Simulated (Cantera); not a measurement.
Cantera with NASA thermochemical tables; ideal gases at 1 bar, condensed phases pure. Values are per mole of reaction as written; species without (g) are pure solids or liquids, kept so even where they would boil at 1 bar. VO: taken at fixed stoichiometry.

**Question.** Between 300 and 1300 K, where is each reaction favourable under standard conditions?
- V2O4 + 2 H(g) ⇌ 2 OH(g) + 2 VO
- 2 N(g) + V2O3 ⇌ N2O(g) + 2 VO

**Answer.** 
- V2O4 + 2 H(g) ⇌ 2 OH(g) + 2 VO: ΔG° is 173 kJ at 300 K and 103 kJ at 1300 K; it stays positive (K < 1). ΔH° is 177 kJ and ΔS° 57 J/K at 1300 K.
- 2 N(g) + V2O3 ⇌ N2O(g) + 2 VO: ΔG° is -477 kJ at 300 K and -357 kJ at 1300 K; it stays negative (K > 1). ΔH° is -517 kJ and ΔS° -123 J/K at 1300 K.
